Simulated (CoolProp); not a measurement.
A single-stage vapour-compression cycle with the fluid: evaporating at 309.15 K (dew point), condensing at 335.15 K (bubble point), superheat 5 K, subcooling 2 K, compressor efficiency 0.9, no pressure losses. The same conditions are run with several fluids, on thermodynamics alone (safety and materials aside).

Values from CoolProp's reference Helmholtz-energy equation of state of each fluid (R21: Platzer 1990; chloromethane (R40): Thol 2014; n-heptane: Span 2003; R1234yf: Lemmon 2022; 1-butene: Lemmon 2005; R407C: Lemmon 2003). The equations of Platzer and Polt are older, rougher fits. Blends and air are pseudo-pure fits.

| fluid | cooling COP | pressure ratio | discharge temperature (K) | refrigerating effect (kJ/kg) | volumetric capacity (kJ/m³) |
|---|---|---|---|---|---|
| R21 | 9.85 | 2.10 | … | 201 | … |
| chloromethane (R40) | 9.52 | 1.90 | 361.3 | 325 | 5620 |
| n-heptane | 9.87 | 2.94 | 335.1 | … | 124 |
| R1234yf | 8.50 | 1.87 | … | 105 | … |
| 1-butene | 9.54 | 1.95 | 340.0 | 298 | 2910 |
| R407C | 6.96 | 2.09 | 353.4 | 135 | 7850 |

Q: Complete the blanks.

A: 
- R21, discharge temperature (K): 352.2
- R21, volumetric capacity (kJ/m³): 2210
- n-heptane, refrigerating effect (kJ/kg): 311
- R1234yf, discharge temperature (K): 339.7
- R1234yf, volumetric capacity (kJ/m³): 5250

The compression ends wet for: n-heptane.
